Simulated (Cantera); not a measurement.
Input (Python, Cantera) and output of one run.

```python
import numpy as np
import cantera as ct

gas_names = [...]  # 93 gases of nasa_gas.yaml made of C, H, N, Ti
cond_names = """
    C(gr) C6H6(L) C7H8(L) C8H18(L),n-octa Ti(a) Ti(b) Ti(L) TiC(s) TiC(L) TiN(s) TiN(L)
""".split()


# ... load() reads the species with a 1 bar reference pressure and builds the phases ...
atoms = {
    'Ti(NMe2)4': {'Ti': 1, 'C': 8, 'H': 24, 'N': 4},
    'CH4': {'C': 1, 'H': 4},
    'N2': {'N': 2},
}
top_T = {'C(gr)': 4500}  # K; cautious upper limits of use, not melting points


# ... equilibrate(T, P, feed) seeds the gas with the atoms and calls Mixture.equilibrate('TP', solver="vcs", rtol=1e-11, max_steps=5000) ...
results = []
feed = {'Ti(NMe2)4': 1, 'CH4': 1.4, 'N2': 280}  # mol
P = 1333.22  # Pa
for T in [1473, 1523, 1573, 1623, 1673, 1723, 1773, 1823, 1873, 1923, 1973, 2023, 2073, 2123]:
    mix = equilibrate(T, P, feed)
    results.append((T, P, feed, dict(zip(mix.species_names, mix.species_moles))))

top = {s: max(r[3][s] / sum(r[3][g] for g in gas_names) for r in results) for s in gas_names}
cols = sorted((s for s in top if top[s] > 1e-05), key=lambda s: -top[s])[:7]
seen = [c for c in cond_names if any(r[3].get(c, 0) > 1e-12 for r in results)]
print("log10 of partial pressures in bar; condensed amounts in mol")
print(f"{'T/K':>10s}" + "".join(f"{s[:9]:>10s}" for s in cols + seen))
for T, P, feed, n in results:
    ng = sum(n[g] for g in gas_names)
    print(f"{T:10.4g}" + "".join(f"{np.log10(max(n[s] / ng * P / 1e5, 1e-99)):10.3f}" for s in cols)
          + "".join(f"{n.get(c, 0):10.4g}" for c in seen))
```

Result:

```
log10 of partial pressures in bar; condensed amounts in mol
       T/K        N2        H2         H       HCN       HNC C2H2,acet        CN     C(gr)    TiC(s)    TiN(s)
      1473    -1.897    -3.178    -6.487    -5.598    -7.409    -8.364   -11.268     9.343         0         1
      1523    -1.897    -3.178    -6.225    -5.444    -7.185    -8.106   -10.760     9.318         0         1
      1573    -1.897    -3.179    -5.981    -5.301    -6.976    -7.864   -10.284     8.286         1         0
      1623    -1.897    -3.180    -5.751    -5.167    -6.779    -7.638    -9.837     8.244         1         0
      1673    -1.898    -3.181    -5.534    -5.041    -6.595    -7.426    -9.418      8.19         1         0
      1723    -1.898    -3.183    -5.331    -4.923    -6.422    -7.226    -9.023     8.123         1         0
      1773    -1.898    -3.185    -5.139    -4.811    -6.259    -7.039    -8.651      8.04         1         0
      1823    -1.898    -3.188    -4.957    -4.707    -6.105    -6.863    -8.299     7.939         1         0
      1873    -1.898    -3.192    -4.786    -4.608    -5.961    -6.697    -7.967     7.817         1         0
      1923    -1.898    -3.197    -4.624    -4.516    -5.824    -6.542    -7.652     7.673         1         0
      1973    -1.899    -3.203    -4.471    -4.429    -5.696    -6.396    -7.353     7.505         1         0
      2023    -1.899    -3.211    -4.327    -4.347    -5.575    -6.260    -7.069      7.31         1         0
      2073    -1.899    -3.221    -4.190    -4.271    -5.461    -6.132    -6.799     7.089    0.9999         0
      2123    -1.900    -3.233    -4.062    -4.200    -5.354    -6.014    -6.542     6.839    0.9998         0
```

Method: chemical equilibrium by Gibbs-energy minimisation in Cantera with the NASA 1993 tables (ideal gas, pure condensed phases). The feed counts by its element totals alone. TiN, TiC: taken at fixed stoichiometry. Condensed phases not in the tables: solid solutions among these carbides, nitrides and lower oxides.
